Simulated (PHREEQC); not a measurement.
PHREEQC input (ion-association model, wateq4f.dat):

```
SOLUTION 1
  temp 25
  units mol/kgw
  pH 7 charge
  S(6) 0.0032
  Zn 0.0032
  Cl 0.83032
  Cu(2) 0.00016
  Na 0.83
END
```

Output (species under 1e-10 mol/kgw left out):

```
Initial solution 1.

-----------------------------Solution composition------------------------------

	Elements           Molality       Moles

	Cl                8.303e-01   8.303e-01
	Cu(2)             1.600e-04   1.600e-04
	Na                8.300e-01   8.300e-01
	S(6)              3.200e-03   3.200e-03
	Zn                3.200e-03   3.200e-03

----------------------------Description of solution----------------------------

                                       pH  =   5.675      Charge balance
                                       pe  =   4.000
                        Activity of water  =   0.972
                 Ionic strength (mol/kgw)  =   8.370e-01
                       Mass of water (kg)  =   1.000e+00
                 Total alkalinity (eq/kg)  =   8.516e-15
                       Temperature (°C)  =  25.00
                  Electrical balance (eq)  =   4.953e-14
 Percent error, 100*(Cat-|An|)/(Cat+|An|)  =   0.00
                               Iterations  =   6
                                  Total H  = 1.110124e+02
                                  Total O  = 5.551902e+01

----------------------------Distribution of species----------------------------

                                               Log       Log       Log    mole V
   Species          Molality    Activity  Molality  Activity     Gamma  cm³/mol

   H+              2.825e-06   2.114e-06    -5.549    -5.675    -0.126      0.00
   OH-             7.768e-09   4.601e-09    -8.110    -8.337    -0.227     (0)
   H2O             5.551e+01   9.717e-01     1.744    -0.012     0.000     18.07
Cl            8.303e-01
   Cl-             8.274e-01   5.045e-01    -0.082    -0.297    -0.215     (0)
   ZnCl+           8.102e-04   4.974e-04    -3.091    -3.303    -0.212     (0)
   ZnCl3-          2.423e-04   1.488e-04    -3.616    -3.827    -0.212     (0)
   ZnCl2           2.167e-04   2.628e-04    -3.664    -3.580     0.084     (0)
   ZnCl4-2         2.095e-04   3.762e-05    -3.679    -4.425    -0.746     (0)
   CuCl+           4.907e-05   3.012e-05    -4.309    -4.521    -0.212     (0)
   CuCl2           6.731e-06   8.162e-06    -5.172    -5.088     0.084     (0)
   ZnOHCl          2.320e-06   2.813e-06    -5.635    -5.551     0.084     (0)
   CuCl3-          2.380e-08   1.461e-08    -7.623    -7.835    -0.212     (0)
   CuCl4-2         2.058e-10   3.695e-11    -9.687   -10.432    -0.746     (0)
Cu(2)         1.600e-04
   Cu+2            1.028e-04   2.218e-05    -3.988    -4.654    -0.666     (0)
   CuCl+           4.907e-05   3.012e-05    -4.309    -4.521    -0.212     (0)
   CuCl2           6.731e-06   8.162e-06    -5.172    -5.088     0.084     (0)
   CuSO4           1.135e-06   1.377e-06    -5.945    -5.861     0.084     (0)
   CuOH+           1.661e-07   1.020e-07    -6.780    -6.992    -0.212     (0)
   Cu(OH)2         8.075e-08   9.792e-08    -7.093    -7.009     0.084     (0)
   CuCl3-          2.380e-08   1.461e-08    -7.623    -7.835    -0.212     (0)
   Cu2(OH)2+2      1.319e-08   4.549e-09    -7.880    -8.342    -0.462     (0)
   CuCl4-2         2.058e-10   3.695e-11    -9.687   -10.432    -0.746     (0)
Na            8.300e-01
   Na+             8.287e-01   5.878e-01    -0.082    -0.231    -0.149     (0)
   NaSO4-          1.349e-03   8.954e-04    -2.870    -3.048    -0.178     (0)
S(6)          3.200e-03
   SO4-2           1.828e-03   3.039e-04    -2.738    -3.517    -0.779     (0)
   NaSO4-          1.349e-03   8.954e-04    -2.870    -3.048    -0.178     (0)
   ZnSO4           2.152e-05   2.610e-05    -4.667    -4.583     0.084     (0)
   CuSO4           1.135e-06   1.377e-06    -5.945    -5.861     0.084     (0)
   Zn(SO4)2-2      1.870e-07   6.447e-08    -6.728    -7.191    -0.462     (0)
   HSO4-           9.863e-08   6.247e-08    -7.006    -7.204    -0.198     (0)
Zn            3.200e-03
   Zn+2            1.697e-03   3.663e-04    -2.770    -3.436    -0.666     (0)
   ZnCl+           8.102e-04   4.974e-04    -3.091    -3.303    -0.212     (0)
   ZnCl3-          2.423e-04   1.488e-04    -3.616    -3.827    -0.212     (0)
   ZnCl2           2.167e-04   2.628e-04    -3.664    -3.580     0.084     (0)
   ZnCl4-2         2.095e-04   3.762e-05    -3.679    -4.425    -0.746     (0)
   ZnSO4           2.152e-05   2.610e-05    -4.667    -4.583     0.084     (0)
   ZnOHCl          2.320e-06   2.813e-06    -5.635    -5.551     0.084     (0)
   ZnOH+           2.409e-07   1.846e-07    -6.618    -6.734    -0.116     (0)
   Zn(SO4)2-2      1.870e-07   6.447e-08    -6.728    -7.191    -0.462     (0)
   Zn(OH)2         8.035e-10   9.742e-10    -9.095    -9.011     0.084     (0)

------------------------------Saturation indices-------------------------------

  Phase               SI** log IAP   log K(298 K,   1 atm)

  Antlerite        -3.12      5.17    8.29  Cu3(OH)4SO4
  Atacamite         0.04      7.38    7.34  Cu2(OH)3Cl
  Bianchite        -5.26     -7.03   -1.76  ZnSO4:6H2O
  Brochantite      -3.50     11.84   15.34  Cu4(OH)6SO4
  Chalcanthite     -5.59     -8.23   -2.64  CuSO4:5H2O
  Cu(OH)2          -1.97      6.67    8.64  Cu(OH)2
  CuOCuSO4        -13.02     -1.49   11.53  CuO:CuSO4
  CuSO4           -11.18     -8.17    3.01  CuSO4
  Goslarite        -5.08     -7.04   -1.96  ZnSO4:7H2O
  H2(g)           -19.35    -22.50   -3.15  H2
  H2O(g)           -1.52     -0.01    1.51  H2O
  Halite           -2.11     -0.53    1.58  NaCl
  Langite          -4.96     11.83   16.79  Cu4(OH)6SO4:H2O
  Melanothallite   -8.98     -5.25    3.73  CuCl2
  Mirabilite       -2.99     -4.10   -1.11  Na2SO4:10H2O
  O2(g)           -44.51    -47.41   -2.89  O2
  Tenorite         -0.94      6.68    7.62  CuO
  Thenardite       -3.80     -3.98   -0.18  Na2SO4
  Zincite(c)       -3.24      7.90   11.14  ZnO
  Zincosite        -9.96     -6.95    3.01  ZnSO4
  Zn(OH)2-a        -4.56      7.89   12.45  Zn(OH)2
  Zn(OH)2-b        -3.86      7.89   11.75  Zn(OH)2
  Zn(OH)2-c        -4.31      7.89   12.20  Zn(OH)2
  Zn(OH)2-e        -3.61      7.89   11.50  Zn(OH)2
  Zn(OH)2-g        -3.82      7.89   11.71  Zn(OH)2
  Zn2(OH)2SO4      -6.56      0.94    7.50  Zn2(OH)2SO4
  Zn2(OH)3Cl       -5.38      9.82   15.20  Zn2(OH)3Cl
  Zn3O(SO4)2      -25.03     -6.01   19.02  ZnO:2ZnSO4
  Zn4(OH)6SO4     -11.69     16.71   28.40  Zn4(OH)6SO4
  Zn5(OH)8Cl2     -10.98     27.52   38.50  Zn5(OH)8Cl2
  ZnCl2           -11.06     -4.03    7.03  ZnCl2
  ZnMetal         -37.19    -11.44   25.76  Zn
  ZnO(a)           -3.41      7.90   11.31  ZnO
  ZnSO4:H2O        -6.40     -6.97   -0.57  ZnSO4:H2O

**For a gas, SI = log10(fugacity). Fugacity = pressure * phi / 1 atm.
  For ideal gases, phi = 1.
```

This is a speciation only: nothing precipitates in the calculation. Caution: at this ionic strength the ion-association model is outside its range; a Pitzer model would be the better tool where its parameters exist. Rows of some solids may be left out of the saturation table. The pe isn't typed and stays at its default of 4, so the indices of metals, sulfur and redox gases mean little.
